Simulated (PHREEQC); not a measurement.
Model water analysis in mg/L, 30 °C, pH 6.73, pe 12.7:

| constituent | mg/L |
|---|---|
| Na | 2060 |
| K | 21 |
| Ca | 437 |
| Mg | 29.1 |
| Cl | 3520 |
| S(6) as SO4 | 874 |
| Alkalinity as HCO3 | 1.1 |
| Li | 6.11 |
| Si as SiO2 | 1.09 |
| Ba | 1.77 |
| Sr | 278 |
| Zn | 0.866 |
| Pb | 23.4 |

Valence states are taken as typed.

All values are PHREEQC results (ion-association model, phreeqc.dat), not measurements.

No solid was allowed to form.

### Question
Order these Zn species by the share of Zn that they hold, largest first: ZnSO4, ZnCl+, ZnCl2, Zn+2, Zn(SO4)2-2.

### Answer
Zn+2 (77 %), ZnSO4 (13 %), ZnCl+ (8.6 %), Zn(SO4)2-2 (0.63 %), ZnCl2 (0.49 %)

The pH is 6.73 and the ionic strength 0.136 mol/kgw. Saturation is exceeded, for instance for Barite, Celestite; the values hold only as long as no solid forms.
